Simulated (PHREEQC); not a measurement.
PHREEQC input (ion-association model, phreeqc.dat):

```
SOLUTION 1
  temp 72
  units mol/kgw
  pH 7 charge
  F 0.3456
  N(-3) 0.07
  Si 0.0026
END
```

Output (species under 1e-08 mol/kgw left out):

```
Initial solution 1.

-----------------------------Solution composition------------------------------

	Elements           Molality       Moles

	F                 3.456e-01   3.456e-01
	N(-3)             7.000e-02   7.000e-02
	Si                2.600e-03   2.600e-03

----------------------------Description of solution----------------------------

                                       pH  =   2.622      Charge balance
                                       pe  =   4.000
    Specific Conductance (µS/cm,  72°C)  = 15319
                        Density (g/cm³)  =   0.97956
                               Volume (L)  =   1.02921
                        Activity of water  =   0.994
                 Ionic strength (mol/kgw)  =   7.550e-02
                       Mass of water (kg)  =   1.000e+00
                 Total alkalinity (eq/kg)  =  -2.756e-01
                       Temperature (°C)  =  72.00
                  Electrical balance (eq)  =  -4.056e-11
 Percent error, 100*(Cat-|An|)/(Cat+|An|)  =  -0.00
                               Iterations  =  14
                                  Total H  = 1.115576e+02
                                  Total O  = 5.550622e+01

----------------------------Distribution of species----------------------------

                                               Log       Log       Log    mole V
   Species          Molality    Activity  Molality  Activity     Gamma  cm³/mol

   H+              2.897e-03   2.388e-03    -2.538    -2.622    -0.084      0.00
   H2O             5.551e+01   9.937e-01     1.744    -0.003     0.000     18.45
F             3.456e-01
   HF              2.285e-01   2.325e-01    -0.641    -0.634     0.008     13.77
   F-              3.393e-02   2.595e-02    -1.469    -1.586    -0.116     -1.92
   HF2-            3.377e-02   2.633e-02    -1.471    -1.580    -0.108     22.81
   SiF6-2          2.600e-03   9.855e-04    -2.585    -3.006    -0.421     43.84
N(-3)         7.000e-02
   NH4+            7.000e-02   5.248e-02    -1.155    -1.280    -0.125     18.34
   NH3             2.127e-07   2.165e-07    -6.672    -6.665     0.008     24.58
Si            2.600e-03
   SiF6-2          2.600e-03   9.855e-04    -2.585    -3.006    -0.421     43.84

------------------------------Saturation indices-------------------------------

  Phase               SI** log IAP   log K(345 K,   1 atm)

  Chalcedony       -8.49    -11.57   -3.08  SiO2
  H2(g)           -13.43    -16.57   -3.13  H2
  H2O(g)           -0.48     -0.00    0.48  H2O
  NH3(g)           -7.64     -6.66    0.97  NH3
  O2(g)           -43.05    -46.14   -3.09  O2
  Quartz           -8.18    -11.57   -3.38  SiO2
  SiO2(a)          -9.19    -11.57   -2.38  SiO2

**For a gas, SI = log10(fugacity). Fugacity = pressure * phi / 1 atm.
  For ideal gases, phi = 1.
```

Precipitation was switched off in this run. At this temperature some constants are extrapolated from 25 °C, and those without enthalpy data are left unchanged. SiF6-2 is the database's only silicon fluoride. Rows of some solids may be left out of the saturation table. The pe isn't typed and stays at its default of 4, so the indices of metals, sulfur and redox gases mean little. The printed conductance leaves out ions that have no diffusion coefficient in the database. Solids whose constants lack an enthalpy keep their 25 °C log K in the table.
